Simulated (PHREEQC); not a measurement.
Part of a PHREEQC output (ion-association model, wateq4f.dat) (species under 1e-09 mol/kgw left out):

```
Initial solution 1.

-----------------------------Solution composition------------------------------

	Elements           Molality       Moles

	Cd                3.200e-05   3.200e-05
	Cl                2.040e-04   2.040e-04
	Na                1.400e-04   1.400e-04
	S(-2)             5.600e-04   5.600e-04

----------------------------Description of solution----------------------------

                                       pH  =   4.225      Charge balance
                                       pe  =   4.000
                        Activity of water  =   1.000
                 Ionic strength (mol/kgw)  =   2.062e-04
                       Mass of water (kg)  =   1.000e+00
                 Total alkalinity (eq/kg)  =   5.547e-15
                       Temperature (°C)  =  65.00
                  Electrical balance (eq)  =   3.394e-16
 Percent error, 100*(Cat-|An|)/(Cat+|An|)  =   0.00
                               Iterations  =   8
                                  Total H  = 1.110136e+02
                                  Total O  = 5.550622e+01

----------------------------Distribution of species----------------------------

                                               Log       Log       Log    mole V
   Species          Molality    Activity  Molality  Activity     Gamma  cm³/mol

   H+              6.065e-05   5.960e-05    -4.217    -4.225    -0.008      0.00
   OH-             2.056e-09   2.019e-09    -8.687    -8.695    -0.008     (0)
   H2O             5.551e+01   1.000e+00     1.744    -0.000     0.000     18.37
Cd            3.200e-05
   Cd(HS)2         2.646e-05   2.647e-05    -4.577    -4.577     0.000     (0)
   CdHS+           5.526e-06   5.428e-06    -5.258    -5.265    -0.008     (0)
   Cd(HS)3-        8.680e-09   8.526e-09    -8.061    -8.069    -0.008     (0)
Cl            2.040e-04
   Cl-             2.040e-04   2.004e-04    -3.690    -3.698    -0.008     (0)
Na            1.400e-04
   Na+             1.400e-04   1.375e-04    -3.854    -3.862    -0.008     (0)
S(-2)         5.600e-04
   H2S             4.994e-04   4.994e-04    -3.302    -3.302     0.000     (0)
   Cd(HS)2         2.646e-05   2.647e-05    -4.577    -4.577     0.000     (0)
   CdHS+           5.526e-06   5.428e-06    -5.258    -5.265    -0.008     (0)
   HS-             2.167e-06   2.128e-06    -5.664    -5.672    -0.008     (0)
   Cd(HS)3-        8.680e-09   8.526e-09    -8.061    -8.069    -0.008     (0)

------------------------------Saturation indices-------------------------------

  Phase               SI** log IAP   log K(338 K,   1 atm)

  Cd(gamma)       -29.78    -17.76   12.02  Cd
  Cd(OH)2         -14.96     -1.31   13.65  Cd(OH)2
  Cd(OH)2(a)      -13.24     -1.31   11.93  Cd(OH)2
  CdCl2           -16.09    -17.16   -1.07  CdCl2
  CdCl2:2.5H2O    -15.37    -17.16   -1.79  CdCl2:2.5H2O
  CdCl2:H2O       -15.29    -17.16   -1.87  CdCl2:H2O
  CdMetal         -29.69    -17.76   11.93  Cd
  CdOHCl          -12.11     -9.24    2.88  CdOHCl
  Greenockite       3.30    -11.21  -14.51  CdS
  H2(g)           -16.45    -19.75   -3.30  H2
  H2O(g)           -0.60     -0.00    0.60  H2O
  H2S(g)           -1.91     -3.30   -1.39  H2S
  Halite           -9.22     -7.56    1.66  NaCl
  Monteponite     -12.94     -1.31   11.62  CdO
  O2(g)           -38.42    -41.49   -3.08  O2
  Sulfur            9.02     -5.32  -14.34  S

**For a gas, SI = log10(fugacity). Fugacity = pressure * phi / 1 atm.
  For ideal gases, phi = 1.
```

Task: What share of the S does its main species hold, and what mean charge does dissolved S carry?

Result: H2S holds 89 % of the S; over all its species the charge per S is 0.01.

This is a speciation only: nothing precipitates in the calculation. Saturation is exceeded, for instance for Greenockite; the values hold only as long as no solid forms. Away from 25 °C the constants follow the database's enthalpies or fits; those with neither stay at their 25 °C values. The polysulfide entries of wateq4f.dat were taken out for this run. Rows of some solids may be left out of the saturation table. The pe isn't typed and stays at its default of 4, so the indices of metals, sulfur and redox gases mean little. Solids whose constants lack an enthalpy keep their 25 °C log K in the table.
